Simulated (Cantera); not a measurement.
A perfectly stirred reactor is fed with 4.18 % C2H6, 24.8 % O2, 71.0 % N2, equivalence ratio 0.59, at 1000000 Pa; it is adiabatic with a 500 K inlet, and is followed from long to short residence time, starting on the burning branch (τ in s: 0.043, 0.02, 0.0088, 0.004, 0.0018, 0.00081, 0.00037, 0.00017, 7.5e-05, 3.4e-05).

Cantera simulation using GRI-Mech 3.0 (53 species, 325 reactions); the numbers are that mechanism's predictions, not measurements.

### Question
Predict: blow-out, bracketed by the residence times tried; x(C2H6) at τ = 43.0 ms; x(O2) at τ = 43.0 ms; x(CH4) at τ = 43.0 ms; x(CO2) at τ = 43.0 ms; x(H2) at τ = 43.0 ms; x(C2H6) at τ = 0.810 ms; x(O2) at τ = 0.810 ms; x(CH4) at τ = 0.810 ms; x(CO2) at τ = 0.810 ms; x(H2) at τ = 0.810 ms.

### Answer
| Quantity | Result |
|---|---|
| blow-out, bracketed by the residence times tried | burning at 34.0 µs, the shortest tried |
| x(C2H6) at τ = 43.0 ms | 2.11e-7 |
| x(O2) at τ = 43.0 ms | 0.0989 |
| x(CH4) at τ = 43.0 ms | 1.28e-7 |
| x(CO2) at τ = 43.0 ms | 0.0816 |
| x(H2) at τ = 43.0 ms | 6.54e-5 |
| x(C2H6) at τ = 0.810 ms | 7.29e-6 |
| x(O2) at τ = 0.810 ms | 0.0997 |
| x(CH4) at τ = 0.810 ms | 1.68e-6 |
| x(CO2) at τ = 0.810 ms | 0.0797 |
| x(H2) at τ = 0.810 ms | 0.000256 |
